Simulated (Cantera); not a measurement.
A closed system holds: 1 mol C₂H₄, 0.014 mol O₂, 0.24 mol N₂, equilibrated at 32.0 Pa.

These are equilibrium values from Cantera (NASA tables, ideal gas, pure condensed phases), not measurements of a reactor. Candidate condensed phases: C, C₆H₆, C₇H₈, C₈H₁₈, H₂O; 136 gas species. Kinetics and transport are ignored.

**Question.** What share of the C ends up in condensed phases as a function of T (K), at 1125, 1275, 1425, 1575, 1725, 1875, 2025, 2175, 2325, 2475, 2625, 2775, 2925?

**Answer.** 
| T (K) | C condensed (%) | as |
|---|---|---|
| 1125 | 98.6 | C(graphite) |
| 1275 | 98.6 | C(graphite) |
| 1425 | 98.6 | C(graphite) |
| 1575 | 98.5 | C(graphite) |
| 1725 | 98.4 | C(graphite) |
| 1875 | 98.2 | C(graphite) |
| 2025 | 97.9 | C(graphite) |
| 2175 | 97.3 | C(graphite) |
| 2325 | 96.5 | C(graphite) |
| 2475 | 95.1 | C(graphite) |
| 2625 | 88.3 | C(graphite) |
| 2775 | 36.3 | C(graphite) |
| 2925 | 0.0 | - |
